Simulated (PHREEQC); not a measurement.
Synthetic water in mmol/kgw, 25 °C, pH 3.17, pe 11.4: Na 78.4; K 15.3; Ca 21.2; Mg 4.99; Cl 56; S(6) 45.7; Ba 0.02; Ni 0.0199; Zn 0.13; Cu(2) 0.427; Pb 2.23; Fe(3) 0.221.

Valence states are taken as typed.

The numbers come from PHREEQC with the ion-association model, wateq4f.dat.

Each row changes one thing in this solution. No solid was allowed to form.

```csv
case,ionic strength (mol/kgw),Na+ (mol/kgw),SO4-2 (mol/kgw),K+ (mol/kgw),Ca+2 (mol/kgw),CaSO4 (mol/kgw),SI of Gypsum (CaSO4:2H2O),SI of Jarosite-Na (NaFe3(SO4)2(OH)6)
as made,0.169,0.0750,0.0290,0.0144,0.0134,0.00779,+0.19,+1.04
all concentrations times 2 at the same typed pH,0.322,0.147,0.0527,0.0282,0.0252,0.0171,+0.54,+1.95
K from 15.3 to 7.65 mmol/kgw,0.165,0.0750,0.0292,0.00721,0.0132,0.00790,+0.19,+1.04
```

Species that the database lacks are ignored. Some of these states are supersaturated (in Barite, Anglesite, for instance).
